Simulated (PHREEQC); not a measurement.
Part of a PHREEQC output (ion-association model, phreeqc.dat) (species under 1e-09 mol/kgw left out):

```
Initial solution 1.

-----------------------------Solution composition------------------------------

	Elements           Molality       Moles

	N(-3)             1.600e+00   1.600e+00
	Na                6.100e-02   6.100e-02
	P                 6.100e-02   6.100e-02

----------------------------Description of solution----------------------------

                                       pH  =  10.773      Charge balance
                                       pe  =   4.000
    Specific Conductance (µS/cm,  25°C)  = 10645
                        Density (g/cm³)  =   0.99298
                               Volume (L)  =   1.04189
                        Activity of water  =   0.971
                 Ionic strength (mol/kgw)  =   2.046e-01
                       Mass of water (kg)  =   1.000e+00
                 Total alkalinity (eq/kg)  =   1.600e+00
                       Temperature (°C)  =  25.00
                  Electrical balance (eq)  =  -1.210e-12
 Percent error, 100*(Cat-|An|)/(Cat+|An|)  =  -0.00
                               Iterations  =  10
                                  Total H  = 1.159361e+02
                                  Total O  = 5.575104e+01

----------------------------Distribution of species----------------------------

                                               Log       Log       Log    mole V
   Species          Molality    Activity  Molality  Activity     Gamma  cm³/mol

   OH-             8.263e-04   5.826e-04    -3.083    -3.235    -0.152     -3.49
   H2O             5.551e+01   9.707e-01     1.744    -0.013     0.000     18.07
N(-3)         1.600e+00
   NH3             1.530e+00   1.604e+00     0.185     0.205     0.020     24.42
   NH4+            6.992e-02   4.747e-02    -1.155    -1.324    -0.168     18.25
Na            6.100e-02
   Na+             5.925e-02   4.424e-02    -1.227    -1.354    -0.127     -0.93
   NaHPO4-         1.750e-03   1.304e-03    -2.757    -2.885    -0.128     48.17
P             6.100e-02
   HPO4-2          5.114e-02   1.511e-02    -1.291    -1.821    -0.529      8.30
   PO4-3           8.103e-03   4.039e-04    -2.091    -3.394    -1.302    -19.87
   NaHPO4-         1.750e-03   1.304e-03    -2.757    -2.885    -0.128     48.17
   H2PO4-          5.512e-06   4.105e-06    -5.259    -5.387    -0.128     33.84

------------------------------Saturation indices-------------------------------

  Phase               SI** log IAP   log K(298 K,   1 atm)

  H2(g)           -29.59    -32.70   -3.10  H2
  H2O(g)           -1.52     -0.01    1.50  H2O
  NH3(g)           -1.59      0.21    1.80  NH3
  O2(g)           -24.12    -27.01   -2.89  O2

**For a gas, SI = log10(fugacity). Fugacity = pressure * phi / 1 atm.
  For ideal gases, phi = 1.
```

### Question
What share of the N does its main species hold, and what mean charge does dissolved N carry?

### Answer
NH3 holds 96 % of the N; over all its species the charge per N is 0.04.

This is a speciation only: nothing precipitates in the calculation. Rows of some solids may be left out of the saturation table. The pe isn't typed and stays at its default of 4, so the indices of metals, sulfur and redox gases mean little.
